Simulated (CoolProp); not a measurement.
The fluid at 296.58 K and 3.38 MPa (liquid) is heated at constant pressure to 385.2 K. The same conditions are run with several fluids, on thermodynamics alone (safety and materials aside).

Computed with CoolProp (reference Helmholtz-energy equation of state of each fluid (1,2-dichloroethane: Thol 2015; isopentane: Lemmon 2006; propane: Lemmon 2009; R141b: Lemmon 2006; C3F8 (R218): Lemmon 2006)).

### Question
Rank 1,2-dichloroethane, isopentane, propane, R141b, C3F8 (R218) by heat (kJ/kg), highest first.

### Answer
propane (461), isopentane (221), C3F8 (R218) (138), 1,2-dichloroethane (119), R141b (108)

| fluid | final phase | final density (kg/m³) |
|---|---|---|
| 1,2-dichloroethane | liquid | 1120 |
| isopentane | liquid | 521 |
| propane | gas | 65.8 |
| R141b | liquid | 1060 |
| C3F8 (R218) | supercritical | 310 |
